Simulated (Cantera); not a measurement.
Feed: 1 mol SiC, 0.0032 mol O₂, 480 mol N₂, 0.03 mol N₂O.

These are equilibrium values from Cantera (NASA tables, ideal gas, pure condensed phases), not measurements of a reactor. Candidate condensed phases: C, Si, SiC, SiO₂, Si₂N₂O, Si₃N₄; 34 gas species. Mutual solubility and eutectic melting of coexisting phases are not modelled. Kinetics and transport are ignored.

Stable condensed phases, one row left out:

```
T in °C \ P in Pa
            0.10       1      10     100    1000   10000  100000 1000000
   1400        A       B       C       C       C       D       E       E
   1350        B       B       C       C       D       D       E       E
   1300        B       C       C       C       D       D       E       F
   1250        B       C       C       C       D       D       E       F
   1200        C       C       C       D       D       E       F       F
   1150        C       C       C       D       D       E       F       F
   1100        C       C       D       D       D       F       F       F
   1000        C       D       G       G       F       F       F       F
    950        C       H       H       F       F       F       F       F
    900        H       H       H       F       F       F       F       F
    850        H       H       F       F       F       F       F       F
    800        H       I       F       F       F       F       F       F
    750        I       F       F       F       F       F       F       F
```

A: C; B: C + SiC; C: SiC; D: SiC + Si₃N₄; E: C + Si₃N₄; F: C + Si₂N₂O + Si₃N₄; G: SiC + Si₂N₂O + Si₃N₄; H: SiC + Si₂N₂O; I: C + SiC + Si₂N₂O.

Question: Give the row for 1050 °C.

Answer: 0.10: SiC; 1: SiC; 10: SiC + Si₃N₄; 100: SiC + Si₃N₄; 1000: C + Si₂N₂O + Si₃N₄; 10000: C + Si₂N₂O + Si₃N₄; 100000: C + Si₂N₂O + Si₃N₄; 1000000: C + Si₂N₂O + Si₃N₄.
